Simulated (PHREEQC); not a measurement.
Solution (25 °C): 5.1 mmol/kgw HF, 0.24 mmol/kgw (CH3)4NF, 1.2 mmol/kgw (NH4)2SiF6 and 92 mmol/kgw H3PO4. Closed to the air; pH follows from the charge balance.

Model: ion-association model, wateq4f.dat, run in PHREEQC.

```tsv
quantity	before	after
pH	1.67	1.68
ionic strength (mol/kgw)	0.0284	0.0272
H3PO4 (mol/kgw)	0.0672	0.0668
H2PO4- (mol/kgw)	0.0248	0.0252
HF (mol/kgw)	0.00544	0.00350
F- (mol/kgw)	0.000200	0.000132
```

Question: Name the change that produced these shifts.
A. (CH3)4NF from 0.00024 to 0.000216 mol/kgw
B. (CH3)4NF from 0.00024 to 2.4e-05 mol/kgw
C. HF left out
D. H3PO4 from 0.092 to 0.184 mol/kgw
E. (NH4)2SiF6 from 0.0012 to 0.012 mol/kgw

Answer: C, HF left out

Precipitation was switched off in this run. Some of these states are supersaturated (in Quartz (slow to form), Chalcedony (slow to form), for instance). (CH3)4N+ isn't in the database: it is added as a free cation with an ion size of 4 Å. H3PO4, which wateq4f.dat lacks, is added to it with the constant of phreeqc.dat. SiF6-2 is the database's only silicon fluoride.
